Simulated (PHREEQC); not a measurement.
Dissolve 0.067 mol SrCl2, 0.00021 mol Na2SO4 and 0.0014 mol MgSO4 per kg of water at 25 °C. Closed to the air; pH follows from the charge balance.

Computed with PHREEQC (ion-association model, wateq4f.dat).

```tsv
quantity	before	after
pH	6.93	6.81
ionic strength (mol/kgw)	0.204	0.226
SrSO4 (mol/kgw)	0.000849	0.00623
SO4-2 (mol/kgw)	0.000738	0.00635
MgSO4 (mol/kgw)	2.26e-5	0.00163
HSO4- (mol/kgw)	3.38e-9	3.67e-8
SI of Celestite (SrSO4)	+1.29	+2.16
SI of Epsomite (MgSO4:7H2O)	-4.87	-3.01
```

Task: What was changed between the two runs?
A) temperature from 25 to 90 °C
B) Na2SO4 from 0.00021 to 0.000105 mol/kgw
C) temperature from 25 to 20 °C
D) Na2SO4 replaced by H2SO4 at the same molality
E) MgSO4 from 0.0014 to 0.014 mol/kgw

Result: E, MgSO4 from 0.0014 to 0.014 mol/kgw

No solid was allowed to form. Some of these states are supersaturated (in Celestite, for instance).
